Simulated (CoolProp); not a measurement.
The fluid at 293.15 K and 7.27 MPa (liquid) is heated at constant pressure to 383.1 K. The same conditions are run with several fluids, on thermodynamics alone (safety and materials aside).

Model: reference Helmholtz-energy equation of state of each fluid (nitrous oxide: Lemmon 2006; 1,2-dichloroethane: Thol 2015; CHF3 (R23): Penoncello 2003; benzene: Thol 2012; R365MFC: Lemmon 2016), in CoolProp.

```csv
fluid,heat (kJ/kg),final phase,final density (kg/m³)
nitrous oxide,290,supercritical,123
"1,2-dichloroethane",120,liquid,1130
CHF3 (R23),191,supercritical,207
benzene,166,liquid,790
R365MFC,130,liquid,1090
```
